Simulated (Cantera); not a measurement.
Input: 1 mol Si, 0.11 mol NH₃, a varied amount of CO, held at 1525 K and 0.0200 bar.

Equilibrium computed with Cantera from the NASA thermochemical tables; the gas is ideal and each condensed phase is pure. Candidate condensed phases: C, C₆H₆, C₇H₈, C₈H₁₈, H₂O, Si, SiC, SiO₂, Si₂N₂O, Si₃N₄; 151 gas species. Mutual solubility and eutectic melting of coexisting phases are not modelled. The tables hold silica as quartz up to 1696 K and as liquid above; real silica turns to tridymite and cristobalite and melts near 1996 K. Rates play no part.

Question: Which condensed phases are stable at each of these points (n(CO) (mol)): 2.6, 3.2, 3.8, 4.6, 5.6, 6.8, 8.3, 10, 12?

Answer: 
```tsv
n(CO) (mol)	condensed phases	Si condensed (%)
2.6	SiC(s) + SiO₂(β-quartz) + Si₂N₂O(s)	99.0
3.2	SiC(s) + SiO₂(β-quartz) + Si₂N₂O(s)	98.8
3.8	SiC(s) + SiO₂(β-quartz) + Si₂N₂O(s)	98.5
4.6	SiC(s) + SiO₂(β-quartz) + Si₂N₂O(s)	98.2
5.6	SiC(s) + SiO₂(β-quartz) + Si₂N₂O(s)	97.7
6.8	SiC(s) + SiO₂(β-quartz) + Si₂N₂O(s)	97.2
8.3	SiC(s) + SiO₂(β-quartz) + Si₂N₂O(s)	96.6
10	SiC(s) + SiO₂(β-quartz)	95.8
12	SiC(s) + SiO₂(β-quartz)	95.0
```

From 2.6 mol CO to 8.3 mol CO the condensed part is SiC(s) + SiO₂(β-quartz) + Si₂N₂O(s). From 10 mol CO to 12 mol CO the condensed part is SiC(s) + SiO₂(β-quartz).
